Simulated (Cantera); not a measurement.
Input: 1 mol CHF3, 0.44 mol F2, 0.95 mol H2, equilibrated at 2725 K and 34000 Pa.

Method: chemical equilibrium by Gibbs-energy minimisation in Cantera with the NASA 1993 tables (ideal gas, pure condensed phases). Candidate condensed phases: C, C6H6, C7H8, C8H18; 95 gas species. Gases not in the tables: C2F6 and larger saturated fluorocarbons. Rates play no part.

Base state: HF 0.815, F 0.0939, CF2 0.0800, CF 0.00576, CF4 0.00285, CF3 0.00167, H 0.000356, C3 3.59e-5 (mole fractions); condensed: C(graphite).

### Question
What changes in the equilibrium state with this change: CHF3 replaced by CH3F?

### Answer
```
species             before     after
----------------  --------  --------
HF                   0.815     0.536
H2                 1.11e-5     0.387
H                 0.000356    0.0666
F                   0.0939  0.000330
CF2                 0.0800   9.86e-7
CF4                0.00285     <1e-9
CF3                0.00167     <1e-9
C4H2               3.06e-9  0.000107
C2H2 (acetylene)   2.85e-7   0.00998
C(graphite), mol     0.678     0.926
```
